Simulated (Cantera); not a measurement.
Cantera run:

```python
import numpy as np
import cantera as ct

gas_names = """
    AL ALH ALO ALOH ALO2 ALO2H AL2 AL2O AL2O2 H HALO HO2 H2 H2O H2O2 Mg MgH MgO MgOH MgO2H2 Mg2 O OH O2
    O3
""".split()
cond_names = """
    AL(cr) AL(L) AL2O3(a) AL2O3(L) H2O(s) H2O(L) Mg(cr) Mg(L) MgAL2O4(s) MgAL2O4(L) MgO(s) MgO(L)
    MgO2H2(s)
""".split()


# ... load() reads the species with a 1 bar reference pressure and builds the phases ...
atoms = {
    'Al2O3': {'AL': 2, 'O': 3},
    'MgO': {'Mg': 1, 'O': 1},
    'H2': {'H': 2},
}
top_T = {}  # K; cautious upper limits of use, not melting points


# ... equilibrate(T, P, feed) seeds the gas with the atoms and calls Mixture.equilibrate('TP', solver="vcs", rtol=1e-11, max_steps=5000) ...
results = []
feed = {'Al2O3': 1, 'MgO': 0.15, 'H2': 0.16}  # mol
P = 1000  # Pa
for T in [1050, 1125, 1200, 1275, 1350, 1425, 1500, 1575, 1650, 1725, 1800]:
    mix = equilibrate(T, P, feed)
    results.append((T, P, feed, dict(zip(mix.species_names, mix.species_moles))))

top = {s: max(r[3][s] / sum(r[3][g] for g in gas_names) for r in results) for s in gas_names}
cols = sorted((s for s in top if top[s] > 0.0001), key=lambda s: -top[s])[:7]
seen = [c for c in cond_names if any(r[3].get(c, 0) > 1e-12 for r in results)]
print("log10 of partial pressures in bar; condensed amounts in mol")
print(f"{'T/K':>10s}" + "".join(f"{s[:9]:>10s}" for s in cols + seen))
for T, P, feed, n in results:
    ng = sum(n[g] for g in gas_names)
    print(f"{T:10.4g}" + "".join(f"{np.log10(max(n[s] / ng * P / 1e5, 1e-99)):10.3f}" for s in cols)
          + "".join(f"{n.get(c, 0):10.4g}" for c in seen))
```

It prints:

```
log10 of partial pressures in bar; condensed amounts in mol
       T/K        H2         H       H2O        Mg  AL2O3(a) MgAL2O4(s
      1050    -2.000    -9.091    -9.967    -9.968      0.85      0.15
      1125    -2.000    -8.352    -9.115    -9.115      0.85      0.15
      1200    -2.000    -7.705    -8.372    -8.372      0.85      0.15
      1275    -2.000    -7.132    -7.718    -7.719      0.85      0.15
      1350    -2.000    -6.623    -7.140    -7.140      0.85      0.15
      1425    -2.000    -6.166    -6.624    -6.625      0.85      0.15
      1500    -2.000    -5.754    -6.162    -6.163      0.85      0.15
      1575    -2.000    -5.382    -5.746    -5.746      0.85      0.15
      1650    -2.001    -5.042    -5.370    -5.370    0.8501    0.1499
      1725    -2.002    -4.732    -5.028    -5.029    0.8502    0.1498
      1800    -2.003    -4.448    -4.717    -4.718    0.8503    0.1497
```

Cantera equilibrium calculation (NASA polynomials, part measured and part estimated; ideal gas, pure solids and liquids). Mutual solubility and eutectic melting of coexisting phases are not modelled. Condensed phases not in the tables: alloys, solid solutions and most ternary compounds.
